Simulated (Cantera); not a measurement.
A perfectly stirred reactor is fed with C2H6 : O2 : N2 = 1 : 2.33 : 8.77 (molar parts), at 1300000 Pa; it is adiabatic with a 598 K inlet, and is followed from long to short residence time, starting on the burning branch (τ in s: 0.15, 0.059, 0.023, 0.0087, 0.0034, 0.0013, 0.0005, 0.00019, 7.5e-05, 2.9e-05).

Detailed kinetics in Cantera: GRI-Mech 3.0 (53 species, 325 reactions). The pressure lies above the range GRI-Mech 3.0 was tuned for (to about 10 atm).

**Question.** What does this change do: pressure from 1300000 Pa to 43000 Pa?

**Answer.** 
```json
[
 {"quantity": "blow-out, bracketed by the residence times tried", "before": "burning at 29.0 µs, the shortest tried", "after": "burning at 0.500 ms, out at 0.190 ms"},
 {"quantity": "x(C2H6) at τ = 0.150 s", "before": "9.37e-8", "after": "5.01e-7"},
 {"quantity": "x(O2) at τ = 0.150 s", "before": "1.20e-5", "after": "9.00e-5"},
 {"quantity": "x(H2) at τ = 0.150 s", "before": "0.0676", "after": "0.0671"},
 {"quantity": "x(CO) at τ = 0.150 s", "before": "0.102", "after": "0.101"},
 {"quantity": "x(O) at τ = 0.150 s", "before": "4.97e-7", "after": "5.63e-5"},
 {"quantity": "x(C2H6) at τ = 1.30 ms", "before": "1.18e-5", "after": "4.43e-5"},
 {"quantity": "x(O2) at τ = 1.30 ms", "before": "0.000933", "after": "0.00239"},
 {"quantity": "x(H2) at τ = 1.30 ms", "before": "0.0582", "after": "0.0644"},
 {"quantity": "x(CO) at τ = 1.30 ms", "before": "0.0940", "after": "0.100"},
 {"quantity": "x(O) at τ = 1.30 ms", "before": "2.72e-6", "after": "0.000255"}
]
```
